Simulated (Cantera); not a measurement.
Cantera run:

```python
import numpy as np
import cantera as ct

gas_names = """
    Br Br2 N N2 Si SiBr SiBr2 SiBr3 SiBr4 SiN Si2 Si2N Si3
""".split()
cond_names = """
    Br2(cr) Br2(L) Si(cr) Si(L) Si3N4(a)
""".split()


# ... load() reads the species with a 1 bar reference pressure and builds the phases ...
atoms = {
    'Si': {'Si': 1},
    'Br2': {'Br': 2},
    'N2': {'N': 2},
}
top_T = {'Si3N4(a)': 2400}  # K; cautious upper limits of use, not melting points


# ... equilibrate(T, P, feed) seeds the gas with the atoms and calls Mixture.equilibrate('TP', solver="vcs", rtol=1e-11, max_steps=5000) ...
results = []
T = 1623  # K
P = 3600  # Pa
for m in [2.1, 3.4, 5.4, 8.6, 14, 22, 35]:
    feed = {'Si': 1, 'Br2': 2.6, 'N2': m}  # mol
    mix = equilibrate(T, P, feed)
    results.append((T, P, feed, dict(zip(mix.species_names, mix.species_moles))))

top = {s: max(r[3][s] / sum(r[3][g] for g in gas_names) for r in results) for s in gas_names}
cols = sorted((s for s in top if top[s] > 0.0001), key=lambda s: -top[s])[:5]
seen = [c for c in cond_names if any(r[3].get(c, 0) > 1e-12 for r in results)]
print("log10 of partial pressures in bar; condensed amounts in mol")
print(f"{'n(N2)':>10s}" + "".join(f"{s[:9]:>10s}" for s in cols + seen))
for T, P, feed, n in results:
    ng = sum(n[g] for g in gas_names)
    print(f"{feed['N2']:10.4g}" + "".join(f"{np.log10(max(n[s] / ng * P / 1e5, 1e-99)):10.3f}" for s in cols)
          + "".join(f"{n.get(c, 0):10.4g}" for c in seen))
```

It prints:

```
log10 of partial pressures in bar; condensed amounts in mol
     n(N2)        N2        Br     SiBr4     SiBr2     SiBr3
       2.1    -1.782    -1.951    -2.206    -3.019    -3.166
       3.4    -1.689    -2.034    -2.354    -3.000    -3.231
       5.4    -1.621    -2.127    -2.533    -2.993    -3.317
       8.6    -1.570    -2.231    -2.752    -3.005    -3.432
        14    -1.532    -2.351    -3.029    -3.043    -3.590
        22    -1.506    -2.473    -3.335    -3.104    -3.774
        35    -1.487    -2.611    -3.705    -3.197    -4.005
```

These are equilibrium values from Cantera (NASA tables, ideal gas, pure condensed phases), not measurements of a reactor. The tables' values for SiBr3 are old estimates; treat these amounts as uncertain.
